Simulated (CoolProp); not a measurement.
The fluid at 293.15 K and 0.00605 MPa (gas) is heated at constant pressure to 473.6 K. The same conditions are run with several fluids, on thermodynamics alone (safety and materials aside).

The numbers come from the reference Helmholtz-energy equation of state of each fluid (acetone: Lemmon 2006; normal hydrogen: Leachman 2009; CHF3 (R23): Penoncello 2003; R410A: Lemmon 2003; R1123: Akasaka 2020) in CoolProp. Blends and air are pseudo-pure fits.

```tsv
fluid	heat (kJ/kg)	final density (kg/m³)
acetone	278	0.0893
normal hydrogen	2610	0.00310
CHF3 (R23)	153	0.108
R410A	169	0.112
R1123	175	0.126
```
